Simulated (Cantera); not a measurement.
Premixed flame

A freely propagating, adiabatic, planar premixed flame of C₂H₆ : O₂ : N₂ = 1 : 2.69 : 12.9 (molar parts), equivalence ratio 1.3, unburnt at 723 K and 0.270 bar; multicomponent+Soret transport, grid criteria slope 0.08 and curve 0.16, no radiation.

Model: GRI-Mech 3.0 (53 species, 325 reactions), integrated in Cantera. Burning velocities carry a grid error of a few per cent, more on coarse grids.

```
z (mm)  T (K)  u (m/s)   x C₂H₆     x O₂     x NO    x C₂H    x CH₂O    x C₂H₂
------  -----  -------  -------  -------  -------  -------  --------  --------
-3.35     723     1.57   0.0602    0.162    <1e-8    <1e-8   5.58e-7   1.05e-7
-2.23     726     1.58   0.0600    0.161    <1e-8    <1e-8   7.12e-6   1.34e-6
-1.67     734     1.61   0.0597    0.160  3.99e-8    <1e-8   3.70e-5   6.98e-6
-1.12     790     1.75   0.0579    0.154  3.12e-7    <1e-8  0.000318   6.28e-5
-0.558   1117     2.54   0.0400    0.122  3.14e-6    <1e-8   0.00198  0.000661
-0.279   1456     3.40   0.0160   0.0848  7.62e-6  1.26e-7   0.00193   0.00176
0        1779     4.25  0.00115   0.0444  1.61e-5  3.37e-6  0.000732   0.00275
0.279    1939     4.66  8.63e-6   0.0196  2.98e-5  4.84e-6  0.000145   0.00111
0.558    1985     4.76  1.74e-8  0.00917  4.28e-5  1.13e-6   1.83e-5  0.000167
1.12     2005     4.79    <1e-8  0.00398  5.58e-5  1.65e-8   1.74e-7   2.03e-6
2.23     2018     4.81    <1e-8  0.00288  6.23e-5    <1e-8     <1e-8     <1e-8
4.46     2035     4.84    <1e-8  0.00250  6.56e-5    <1e-8     <1e-8     <1e-8
8.93     2059     4.89    <1e-8  0.00204  7.01e-5    <1e-8     <1e-8     <1e-8
```
x: mole fraction of selected species; z is measured from the peak of heat release.

```json
{
 "laminar_burning_velocity": "157 cm/s",
 "thermal_thickness": "1.12 mm",
 "peak x(C₂H)": "5.69e-6",
 "peak x(CH₂O)": "0.00220",
 "peak x(C₂H₂)": "0.00277",
 "grid_points": "158"
}
```
